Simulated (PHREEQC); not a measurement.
Dissolve 0.002 mol KHCO3, 0.014 mol NaHCO3 and 0.16 mol Cs2SO4 per kg of water at 33 °C. Closed to the air; pH follows from the charge balance.

The numbers come from PHREEQC with the ion-association model, wateq4f.dat.

### Question
Give the saturation index SI = log(IAP/K) of Nahcolite (NaHCO3), Mirabilite (Na2SO4:10H2O), before anything precipitates. Which could form?

### Answer
Nahcolite -3.57; Mirabilite -4.94. All of them are undersaturated. (pH 7.93.)

A positive SI says that a solid can form, not how fast.
